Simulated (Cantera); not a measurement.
# Gas activation for diamond growth

An isothermal, constant-pressure homogeneous reactor starts with CH₄ : H₂ : CO₂ : N₂ = 0.02 : 1 : 0.0066 : 0.036 (molar parts), at 1748 K and 100.0 Torr.

Cantera simulation using GRI-Mech 3.0 (53 species, 325 reactions); the numbers are that mechanism's predictions, not measurements. GRI-Mech 3.0 stops at C3 and has no aromatics, soot or wall deposition, so with more carbon than oxygen in the feed, carbon stays in small species such as C2H2 where larger ones or solid carbon would form.

| t (s) | x CH₄ | x H₂ | x CO₂ | x HO₂ | x O₂ |
|---|---|---|---|---|---|
| 7.00e-6 | 0.0188 | 0.941 | 0.00621 | <1e-12 | <1e-12 |
| 4.72e-5 | 0.0188 | 0.941 | 0.00621 | <1e-12 | <1e-12 |
| 0.000318 | 0.0188 | 0.941 | 0.00621 | <1e-12 | <1e-12 |
| 0.00215 | 0.0187 | 0.941 | 0.00605 | <1e-12 | <1e-12 |
| 0.0145 | 0.0179 | 0.938 | 0.00347 | <1e-12 | <1e-12 |
| 0.0977 | 0.0137 | 0.937 | 6.33e-5 | <1e-12 | <1e-12 |
| 0.659 | 0.00532 | 0.942 | 1.10e-5 | <1e-12 | <1e-12 |
| 4.45 | 0.00157 | 0.945 | 1.04e-5 | <1e-12 | <1e-12 |
| 30.0 | 0.00100 | 0.947 | 4.61e-6 | <1e-12 | <1e-12 |
x: mole fraction; the columns are a selection and need not sum to one.

Equilibrium at this temperature and pressure: CH₄ 0.000579, H₂ 0.948, CO₂ 3.76e-10, HO₂ <1e-12, O₂ <1e-12 (gas phase only).
